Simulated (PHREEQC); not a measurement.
Model water analysis in mmol/kgw, 25 °C, pH 2.14, pe 11:

| constituent | mmol/kgw |
|---|---|
| Na | 9.49 |
| K | 0.121 |
| Ca | 0.66 |
| Mg | 3.1 |
| Cl | 5.49 |
| S(6) | 12.9 |
| Ba | 0.00711 |
| Cu(2) | 0.00215 |

Valence states are taken as typed.

The numbers come from PHREEQC with the ion-association model, phreeqc.dat.

**Question.** Give the saturation index SI = log(IAP/K) of Gypsum (CaSO4:2H2O), Barite (BaSO4), before anything precipitates. Which could form?

**Answer.** Gypsum -1.42; Barite +1.70. Supersaturated: Barite. (pH 2.14.)
